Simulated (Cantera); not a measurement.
What does this Cantera script print?

```python
import numpy as np
import cantera as ct

gas_names = """
    CL CLO CL2 Fe FeCL FeCL2 FeCL3 FeO Fe(OH)2 Fe2CL4 Fe2CL6 H HCL HNO HNO2 HNO3 HOCL HO2 H2 H2O H2O2 N
    NH NH2 NH3 NH2OH NO NO2 NO3 N2 N2H2 N2H4 N2O O OH O2 O3
""".split()
cond_names = """
    Fe(a) Fe(c) Fe(d) Fe(L) FeCL2(s) FeCL2(L) FeCL3(s) FeCL3(L) FeO(s) FeO(L) Fe(OH)2(s) Fe(OH)3(s)
    Fe2O3(s) Fe3O4(s) H2O(s) H2O(L) NH4CL(a) NH4CL(b)
""".split()


# ... load() reads the species with a 1 bar reference pressure and builds the phases ...
atoms = {
    'Fe3O4': {'Fe': 3, 'O': 4},
    'HCl': {'H': 1, 'CL': 1},
    'N2': {'N': 2},
}
top_T = {'Fe2O3(s)': 1830, 'Fe3O4(s)': 1870}  # K; cautious upper limits of use, not melting points


# ... equilibrate(T, P, feed) seeds the gas with the atoms and calls Mixture.equilibrate('TP', solver="vcs", rtol=1e-11, max_steps=5000) ...
results = []
P = 2000  # Pa
for T in [773, 873, 973, 1073, 1173, 1273, 1373, 1473, 1573, 1673, 1773]:
    for m in [0.096, 0.13, 0.17, 0.23, 0.31, 0.42, 0.56, 0.75, 1]:
        feed = {'Fe3O4': 1, 'HCl': 0.04, 'N2': m}  # mol
        mix = equilibrate(T, P, feed)
        results.append((T, P, feed, dict(zip(mix.species_names, mix.species_moles))))

for T, P, feed, n in results:
    print(f"{T:7g} {feed['N2']:10.4g}  " + (" + ".join(c for c in cond_names if n.get(c, 0) > 1e-12) or "gas only"))
```

It prints:

```
    773      0.096  FeCL2(s) + Fe2O3(s) + Fe3O4(s)
    773       0.13  FeCL2(s) + Fe2O3(s) + Fe3O4(s)
    773       0.17  Fe2O3(s) + Fe3O4(s)
    773       0.23  Fe2O3(s) + Fe3O4(s)
    773       0.31  Fe2O3(s) + Fe3O4(s)
    773       0.42  Fe2O3(s) + Fe3O4(s)
    773       0.56  Fe2O3(s) + Fe3O4(s)
    773       0.75  Fe2O3(s) + Fe3O4(s)
    773          1  Fe2O3(s) + Fe3O4(s)
    873      0.096  Fe2O3(s) + Fe3O4(s)
    873       0.13  Fe2O3(s) + Fe3O4(s)
    873       0.17  Fe2O3(s) + Fe3O4(s)
    873       0.23  Fe2O3(s) + Fe3O4(s)
    873       0.31  Fe2O3(s) + Fe3O4(s)
    873       0.42  Fe2O3(s) + Fe3O4(s)
    873       0.56  Fe2O3(s) + Fe3O4(s)
    873       0.75  Fe2O3(s) + Fe3O4(s)
    873          1  Fe2O3(s) + Fe3O4(s)
    973      0.096  Fe2O3(s) + Fe3O4(s)
    973       0.13  Fe2O3(s) + Fe3O4(s)
    973       0.17  Fe2O3(s) + Fe3O4(s)
    973       0.23  Fe2O3(s) + Fe3O4(s)
    973       0.31  Fe2O3(s) + Fe3O4(s)
    973       0.42  Fe2O3(s) + Fe3O4(s)
    973       0.56  Fe2O3(s) + Fe3O4(s)
    973       0.75  Fe2O3(s) + Fe3O4(s)
    973          1  Fe2O3(s) + Fe3O4(s)
   1073      0.096  Fe2O3(s) + Fe3O4(s)
   1073       0.13  Fe2O3(s) + Fe3O4(s)
   1073       0.17  Fe2O3(s) + Fe3O4(s)
   1073       0.23  Fe2O3(s) + Fe3O4(s)
   1073       0.31  Fe2O3(s) + Fe3O4(s)
   1073       0.42  Fe2O3(s) + Fe3O4(s)
   1073       0.56  Fe2O3(s) + Fe3O4(s)
   1073       0.75  Fe2O3(s) + Fe3O4(s)
   1073          1  Fe2O3(s) + Fe3O4(s)
   1173      0.096  Fe2O3(s) + Fe3O4(s)
   1173       0.13  Fe2O3(s) + Fe3O4(s)
   1173       0.17  Fe2O3(s) + Fe3O4(s)
   1173       0.23  Fe2O3(s) + Fe3O4(s)
   1173       0.31  Fe2O3(s) + Fe3O4(s)
   1173       0.42  Fe2O3(s) + Fe3O4(s)
   1173       0.56  Fe2O3(s) + Fe3O4(s)
   1173       0.75  Fe2O3(s) + Fe3O4(s)
   1173          1  Fe2O3(s) + Fe3O4(s)
   1273      0.096  Fe2O3(s) + Fe3O4(s)
   1273       0.13  Fe2O3(s) + Fe3O4(s)
   1273       0.17  Fe2O3(s) + Fe3O4(s)
   1273       0.23  Fe2O3(s) + Fe3O4(s)
   1273       0.31  Fe2O3(s) + Fe3O4(s)
   1273       0.42  Fe2O3(s) + Fe3O4(s)
   1273       0.56  Fe2O3(s) + Fe3O4(s)
   1273       0.75  Fe2O3(s) + Fe3O4(s)
   1273          1  Fe2O3(s) + Fe3O4(s)
   1373      0.096  Fe3O4(s)
   1373       0.13  Fe3O4(s)
   1373       0.17  Fe3O4(s)
   1373       0.23  Fe3O4(s)
   1373       0.31  Fe3O4(s)
   1373       0.42  Fe3O4(s)
   1373       0.56  Fe3O4(s)
   1373       0.75  Fe3O4(s)
   1373          1  Fe3O4(s)
   1473      0.096  Fe3O4(s)
   1473       0.13  Fe3O4(s)
   1473       0.17  Fe3O4(s)
   1473       0.23  Fe3O4(s)
   1473       0.31  Fe3O4(s)
   1473       0.42  Fe3O4(s)
   1473       0.56  Fe3O4(s)
   1473       0.75  Fe3O4(s)
   1473          1  Fe3O4(s)
   1573      0.096  Fe3O4(s)
   1573       0.13  Fe3O4(s)
   1573       0.17  Fe3O4(s)
   1573       0.23  Fe3O4(s)
   1573       0.31  Fe3O4(s)
   1573       0.42  Fe3O4(s)
   1573       0.56  Fe3O4(s)
   1573       0.75  Fe3O4(s)
   1573          1  Fe3O4(s)
   1673      0.096  Fe3O4(s)
   1673       0.13  Fe3O4(s)
   1673       0.17  Fe3O4(s)
   1673       0.23  Fe3O4(s)
   1673       0.31  Fe3O4(s)
   1673       0.42  Fe3O4(s)
   1673       0.56  Fe3O4(s)
   1673       0.75  Fe3O4(s)
   1673          1  Fe3O4(s)
   1773      0.096  Fe3O4(s)
   1773       0.13  Fe3O4(s)
   1773       0.17  Fe3O4(s)
   1773       0.23  Fe3O4(s)
   1773       0.31  Fe3O4(s)
   1773       0.42  Fe3O4(s)
   1773       0.56  Fe3O4(s)
   1773       0.75  Fe3O4(s)
   1773          1  FeO(L) + Fe3O4(s)
```

These are equilibrium values from Cantera (NASA tables, ideal gas, pure condensed phases), not measurements of a reactor. Mutual solubility and eutectic melting of coexisting phases are not modelled. The tables' stoichiometric FeO is somewhat more stable than real wüstite, so its field is too wide. FeO: taken at fixed stoichiometry. Condensed phases not in the tables: FeOCl.
